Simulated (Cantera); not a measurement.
What does this Cantera script print?

```python
import numpy as np
import cantera as ct

gas_names = """
    C CCL CCL2 CCL3 CCL4 CH CHCL CHCL3 CH2 CH2CL2 CH3 CH3CL CH4 C2 C2CL2 C2CL4 C2CL6 C2H C2HCL
    C2H2,acetylene C2H2,vinylidene C2H3,vinyl C2H4 C2H5 C2H6 C3 C3H3,propargyl C3H4,allene C3H4,propyne
    C3H4,cyclo- C3H5,allyl C3H6,propylene C3H6,cyclo- C3H7,n-propyl C3H7,i-propyl C3H8 C4 C4H2
    C4H4,1,3-cyclo- C4H6,butadiene C4H6,2-butyne C4H6,cyclo- C4H8,1-butene C4H8,cis2-buten
    C4H8,tr2-butene C4H8,isobutene C4H8,cyclo- C4H9,n-butyl C4H9,i-butyl C4H9,s-butyl C4H9,t-butyl
    C4H10,isobutane C4H10,n-butane C5 C5H6,1,3cyclo- C5H8,cyclo- C5H10,1-pentene C5H10,cyclo-
    C5H11,pentyl C5H11,t-pentyl C5H12,n-pentane C5H12,i-pentane CH3C(CH3)2CH3 C6H2 C6H5,phenyl C6H6
    C6H10,cyclo- C6H12,1-hexene C6H12,cyclo- C6H13,n-hexyl C7H7,benzyl C7H8 C7H14,1-heptene
    C7H15,n-heptyl C7H16,n-heptane C8H8,styrene C8H10,ethylbenz C8H16,1-octene C8H17,n-octyl
    C8H18,isooctane C8H18,n-octane C9H19,n-nonyl C10H8,naphthale C10H21,n-decyl C12H9,o-bipheny
    C12H10,bipheny CL CL2 H HCL H2 Si SiC SiC2 SiC4H12 SiCL SiCL2 SiCL3 SiCL4 SiH SiHCL3 SiH2 SiH2CL2
    SiH3 SiH3CL SiH4 Si2 Si2C Si3
""".split()
cond_names = """
    C(gr) C6H6(L) C7H8(L) C8H18(L),n-octa Si(cr) Si(L) SiC(b)
""".split()


def load(file, names, dense=False):
    # The tables refer to 1 bar. Condensed volumes are neglected.
    table = {s.name: s for s in ct.Species.list_from_file(file)}
    out = []
    for n in names:
        d = dict(table[n].input_data)
        d["thermo"] = dict(d["thermo"], **{"reference-pressure": 1e5})
        if dense:
            d["equation-of-state"] = {"model": "constant-volume", "density": "1e6 g/cm^3"}
        out.append(ct.Species.from_dict(d))
    return out


gas = ct.Solution(thermo="ideal-gas", species=load("nasa_gas.yaml", gas_names))
cond = {s.name: ct.Solution(thermo="fixed-stoichiometry", species=[s], name=s.name)
        for s in load("nasa_condensed.yaml", cond_names, dense=True)}
atoms = {
    'CH3SiCl3': {'C': 1, 'H': 3, 'Si': 1, 'CL': 3},
    'C3H8': {'C': 3, 'H': 8},
    'H2': {'H': 2},
}
top_T = {'C(gr)': 4500, 'SiC(b)': 3050}  # K; cautious upper limits of use, not melting points


def equilibrate(T, P, feed):
    n = {}
    for name, mol in feed.items():
        for a, k in atoms[name].items():
            n[a] = n.get(a, 0.0) + k * mol
    gas.TPX = T, P, n
    mass = sum(n.values()) * gas.mean_molecular_weight
    gas.equilibrate("TP")
    valid = [c for c in cond.values() if c.min_temp <= T <= top_T.get(c.name, c.max_temp)]
    mix = ct.Mixture([(gas, mass / gas.mean_molecular_weight)] + [(c, 0.0) for c in valid])
    mix.T, mix.P = T, P
    mix.equilibrate("TP", solver="vcs", rtol=1e-11, max_steps=5000)
    return mix


results = []
feed = {'CH3SiCl3': 1, 'C3H8': 0.28, 'H2': 3.7}  # mol
P = 100000  # Pa
for T in [2000, 2050, 2100, 2150, 2200, 2250, 2300, 2350, 2400, 2450, 2500]:
    mix = equilibrate(T, P, feed)
    results.append((T, P, feed, dict(zip(mix.species_names, mix.species_moles))))

top = {s: max(r[3][s] / sum(r[3][g] for g in gas_names) for r in results) for s in gas_names}
cols = sorted((s for s in top if top[s] > 1e-06), key=lambda s: -top[s])[:8]
seen = [c for c in cond_names if any(r[3].get(c, 0) > 1e-12 for r in results)]
print("log10 of partial pressures in bar; condensed amounts in mol")
print(f"{'T/K':>10s}" + "".join(f"{s[:9]:>10s}" for s in cols + seen))
for T, P, feed, n in results:
    ng = sum(n[g] for g in gas_names)
    print(f"{T:10.4g}" + "".join(f"{np.log10(max(n[s] / ng * P / 1e5, 1e-99)):10.3f}" for s in cols)
          + "".join(f"{n.get(c, 0):10.4g}" for c in seen))
```

It prints:

```
log10 of partial pressures in bar; condensed amounts in mol
       T/K        H2       HCL     SiCL2         H C2H2,acet        CL     SiCL3      SiCL     C(gr)    SiC(b)
      2000    -0.193    -0.480    -1.650    -2.885    -3.307    -3.301    -2.673    -4.533     1.026    0.8048
      2050    -0.192    -0.486    -1.608    -2.740    -3.166    -3.165    -2.711    -4.313     1.039     0.789
      2100    -0.191    -0.492    -1.570    -2.602    -3.031    -3.036    -2.750    -4.105     1.052    0.7726
      2150    -0.190    -0.498    -1.535    -2.470    -2.903    -2.913    -2.788    -3.908     1.063    0.7558
      2200    -0.190    -0.504    -1.502    -2.344    -2.781    -2.797    -2.827    -3.720     1.074    0.7385
      2250    -0.190    -0.511    -1.473    -2.224    -2.665    -2.686    -2.866    -3.541     1.084    0.7209
      2300    -0.190    -0.518    -1.446    -2.109    -2.554    -2.580    -2.904    -3.371     1.092    0.7028
      2350    -0.190    -0.526    -1.422    -1.999    -2.449    -2.480    -2.943    -3.209     1.098    0.6839
      2400    -0.191    -0.534    -1.400    -1.894    -2.348    -2.384    -2.982    -3.054     1.102    0.6639
      2450    -0.193    -0.543    -1.380    -1.793    -2.252    -2.293    -3.021    -2.906     1.104     0.642
      2500    -0.195    -0.553    -1.362    -1.697    -2.161    -2.205    -3.060    -2.766     1.105     0.617
```

Cantera equilibrium calculation (NASA polynomials, part measured and part estimated; ideal gas, pure solids and liquids). The feed counts by its element totals alone. The tables' values for SiCl3, SiCl are old estimates; treat these amounts as uncertain. Gases not in the tables: Si2H6 and higher silanes.
